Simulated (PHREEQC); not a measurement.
Model water analysis in mg/L, 15 °C, pH 6.66, pe 8.7:

| constituent | mg/L |
|---|---|
| Na | 0.0142 |
| K | 0.000162 |
| Ca | 0.00453 |
| Mg | 0.00164 |
| Cl | 0.00988 |
| S(6) as SO4 | 0.0068 |
| Alkalinity as HCO3 | 0.0347 |
| F | 4.29e-06 |
| Ni | 0.000108 |
| Pb | 0.00116 |
| Ba | 0.00204 |
| B | 1.81e-06 |

Valence states are taken as typed.

Equilibrium calculation in PHREEQC: ion-association model, wateq4f.dat.

```json
[
 {"quantity": "ionic strength (mol/kgw)", "before": "1.50e-6", "after": "1.50e-6"},
 {"quantity": "HCO3- (mol/kgw)", "before": "7.66e-7", "after": "7.79e-7"},
 {"quantity": "CO2 (mol/kgw)", "before": "4.39e-7", "after": "5.59e-7"},
 {"quantity": "Pb+2 (mol/kgw)", "before": "5.13e-9", "after": "5.13e-9"},
 {"quantity": "PbOH+ (mol/kgw)", "before": "4.55e-10", "after": "4.55e-10"},
 {"quantity": "CO3-2 (mol/kgw)", "before": "1.31e-10", "after": "9.97e-11"},
 {"quantity": "SI of Pb(OH)2 (Pb(OH)2)", "before": "-3.48", "after": "-3.86"},
 {"quantity": "SI of Barite (BaSO4)", "before": "-4.84", "after": "-4.63"}
]
```

Q: Name the change that produced these shifts.
A) Na from 0.0142 to 0.0284 mg/L
B) all concentrations times 2 at the same typed pH
C) K from 0.000162 to 0.000324 mg/L
D) pH from 6.66 to 5.66 at the same alkalinity
E) temperature from 15 to 5 °C at the same typed pH

A: E, temperature from 15 to 5 °C at the same typed pH

No solid was allowed to form. Constants without temperature data keep their 25 °C values here. Real BF4- forms and hydrolyses slowly; the run takes it at equilibrium.
